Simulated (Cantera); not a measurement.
A closed system holds: 1 mol acetone, 0.017 mol O2, held at 1925 K and 10.0 mbar.

Equilibrium computed with Cantera from the NASA thermochemical tables; the gas is ideal and each condensed phase is pure. The feed counts by its element totals alone. Equilibrium is a limit: real reactors are often held back by kinetics, nucleation or transport.

| species | before | after |
|---|---|---|
| H2 | 0.736 | 0.705 |
| CO | 0.255 | 0.251 |
| H | 0.00820 | 0.0442 |
| C2H2 (acetylene) | 0.000337 | 0.000323 |
| C(graphite), mol | 1.96 | 1.96 |
Gas species are given as mole fractions.

Task: Name the change that produced these shifts.
A) acetone replaced by C2H4
B) pressure from 10.0 mbar to 0.170 bar
C) acetone replaced by CH3OH
D) pressure from 10.0 mbar to 33.0 Pa

Result: D, pressure from 10.0 mbar to 33.0 Pa
